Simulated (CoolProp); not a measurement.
A simple Rankine cycle with CF3OCH3 (HFE-143m): condensing at 289.15 K, boiler at 1.52 MPa, turbine inlet 419 K, turbine efficiency 0.85, pump efficiency 0.7, no recuperator. Each further row changes one setting.

The numbers come from the reference Helmholtz-energy equation of state, Akasaka 2012 in CoolProp.

| case | thermal efficiency (%) | net work (kJ/kg) | heat in (kJ/kg) | turbine exit temperature (K) | volume ratio over the turbine |
|---|---|---|---|---|---|
| as stated | 9.9 | 30.9 | 313 | 380.6 | 3.40 |
| condensing temperature 281.15 K | 11.5 | 37.3 | 324 | 373.5 | 4.35 |
| boiler pressure 1.06 MPa | 7.2 | 23.0 | 318 | 392.5 | 2.36 |
| turbine efficiency 0.75 | 8.7 | 27.1 | 313 | 384.1 | 3.43 |
